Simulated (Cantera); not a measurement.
Standard-state values (1 bar) from the NASA 1993 polynomials, evaluated with Cantera. Values are per mole of reaction as written; species without (g) are pure solids or liquids, kept so even where they would boil at 1 bar.

Q: Between 825 and 1625 K, where is each reaction favourable under standard conditions?
- 1.333 Fe + O₂(g) = 0.6667 Fe₂O₃
- 1.5 Fe + O₂(g) = 0.5 Fe₃O₄
- 1.333 Al + O₂(g) = 0.6667 Al₂O₃

A: 
- 1.333 Fe + O₂(g) = 0.6667 Fe₂O₃: ΔG° is -403 kJ at 825 K and -272 kJ at 1625 K; it stays negative (K > 1). ΔH° is -536 kJ and ΔS° -163 J/K at 1625 K.
- 1.5 Fe + O₂(g) = 0.5 Fe₃O₄: ΔG° is -422 kJ at 825 K and -302 kJ at 1625 K; it stays negative (K > 1). ΔH° is -545 kJ and ΔS° -150 J/K at 1625 K.
- 1.333 Al + O₂(g) = 0.6667 Al₂O₃: ΔG° is -945 kJ at 825 K and -770 kJ at 1625 K; it stays negative (K > 1). ΔH° is -1124 kJ and ΔS° -218 J/K at 1625 K.
